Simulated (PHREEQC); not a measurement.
Part of a PHREEQC output (ion-association model, wateq4f.dat) (species under 1e-09 mol/kgw left out):

```
Initial solution 1.

-----------------------------Solution composition------------------------------

	Elements           Molality       Moles

	Cl                1.900e-02   1.900e-02
	F                 1.846e-02   1.846e-02
	N(-3)             4.200e-04   4.200e-04
	Na                1.600e-02   1.600e-02
	Si                2.100e-04   2.100e-04

----------------------------Description of solution----------------------------

                                       pH  =   2.322      Charge balance
                                       pe  =   4.000
                        Activity of water  =   0.999
                 Ionic strength (mol/kgw)  =   2.199e-02
                       Mass of water (kg)  =   1.000e+00
                 Total alkalinity (eq/kg)  =  -2.104e-02
                       Temperature (°C)  =  25.00
                  Electrical balance (eq)  =  -1.238e-12
 Percent error, 100*(Cat-|An|)/(Cat+|An|)  =  -0.00
                               Iterations  =  11
                                  Total H  = 1.110343e+02
                                  Total O  = 5.550622e+01

----------------------------Distribution of species----------------------------

                                               Log       Log       Log    mole V
   Species          Molality    Activity  Molality  Activity     Gamma  cm³/mol

   H+              5.375e-03   4.762e-03    -2.270    -2.322    -0.053      0.00
   H2O             5.551e+01   9.990e-01     1.744    -0.000     0.000     18.07
Cl            1.900e-02
   Cl-             1.900e-02   1.639e-02    -1.721    -1.786    -0.064     (0)
F             1.846e-02
   HF              1.372e-02   1.379e-02    -1.863    -1.860     0.002     (0)
   F-              2.241e-03   1.931e-03    -2.650    -2.714    -0.065     (0)
   H2F2            4.931e-04   4.956e-04    -3.307    -3.305     0.002     (0)
   SiF6-2          2.100e-04   1.199e-04    -3.678    -3.921    -0.243     (0)
   HF2-            1.186e-04   1.022e-04    -3.926    -3.991    -0.065     (0)
   NaF             1.533e-05   1.541e-05    -4.814    -4.812     0.002     (0)
N(-3)         4.200e-04
   NH4+            4.200e-04   3.637e-04    -3.377    -3.439    -0.062     (0)
Na            1.600e-02
   Na+             1.598e-02   1.387e-02    -1.796    -1.858    -0.062     (0)
   NaF             1.533e-05   1.541e-05    -4.814    -4.812     0.002     (0)
Si            2.100e-04
   SiF6-2          2.100e-04   1.199e-04    -3.678    -3.921    -0.243     (0)
   H4SiO4          2.946e-09   2.961e-09    -8.531    -8.529     0.002     (0)

------------------------------Saturation indices-------------------------------

  Phase               SI** log IAP   log K(298 K,   1 atm)

  Chalcedony       -4.98     -8.53   -3.55  SiO2
  Cristobalite     -4.94     -8.53   -3.59  SiO2
  H2(g)           -12.64    -15.79   -3.15  H2
  H2O(g)           -1.51     -0.00    1.51  H2O
  Halite           -5.23     -3.64    1.58  NaCl
  NH3(g)          -12.13    -10.36    1.77  NH3
  O2(g)           -57.90    -60.79   -2.89  O2
  Quartz           -4.55     -8.53   -3.98  SiO2
  Silicagel        -5.51     -8.53   -3.02  SiO2
  SiO2(a)          -5.82     -8.53   -2.71  SiO2

**For a gas, SI = log10(fugacity). Fugacity = pressure * phi / 1 atm.
  For ideal gases, phi = 1.
```

Task: What share of the F does its main species hold, and what mean charge does dissolved F carry?

Result: HF holds 74 % of the F; over all its species the charge per F is -0.15.

This is a speciation only: nothing precipitates in the calculation. Complexes and solids missing from the database can't appear. wateq4f.dat counts part of the HF as a dimer, H2F2, which phreeqc.dat doesn't know; its constant is uncertain. SiF6-2 is the database's only silicon fluoride. Rows of some solids may be left out of the saturation table. The pe isn't typed and stays at its default of 4, so the indices of metals, sulfur and redox gases mean little.
